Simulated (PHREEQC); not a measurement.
Predominance of Ag at 25 °C: total Ag 0.002 mol/kgw, in an inert sodium salt; pH is set by adding NaOH or an inert acid, and the ionic strength runs from 0.11 to 0.25 mol/kgw over the map. No CO2 enters from the air. The second axis is pe, inside the stability field of water, with full redox equilibrium. Solids allowed: Ag2O, AgMetal. Others were left out.  Each point names the form that holds most of the Ag.

Computed with PHREEQC (ion-association model, wateq4f.dat).

### Question
Which form predominates at each of these points? (1) pH 4, pe 14 (Eh 0.83 V); (2) pH 13, pe 2 (Eh 0.12 V); (3) pH 5, pe 8 (Eh 0.47 V); (4) pH 5, pe 12.5 (Eh 0.74 V).

### Answer
(1) Ag+; (2) AgMetal (solid); (3) AgMetal (solid); (4) Ag+.

Phases and species missing from the database can't appear, and slow reactions may keep a real system off this map.
